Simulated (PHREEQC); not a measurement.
Dissolve 2.7 mmol/kgw SrCl2, 4.1 mmol/kgw CO2 and 3.3 mmol/kgw MgSO4 at 25 °C. Closed to the air; pH follows from the charge balance.

Equilibrium calculation in PHREEQC: Pitzer model, pitzer.dat.

```json
[
 {"quantity": "pH", "before": "4.39", "after": "4.40"},
 {"quantity": "HSO4- (mol/kgw)", "before": "6.93e-6", "after": "1.75e-5"}
]
```

What was changed between the two runs?
A. temperature from 25 to 60 °C
B. diluted 2-fold with water
C. SrCl2 left out
D. MgSO4 replaced by CaSO4 at the same molality
E. temperature from 25 to 30 °C

A, temperature from 25 to 60 °C

No solid was allowed to form. Some of these states are supersaturated (in Celestite, for instance). Away from 25 °C the constants follow the database's enthalpies or fits; those with neither stay at their 25 °C values.
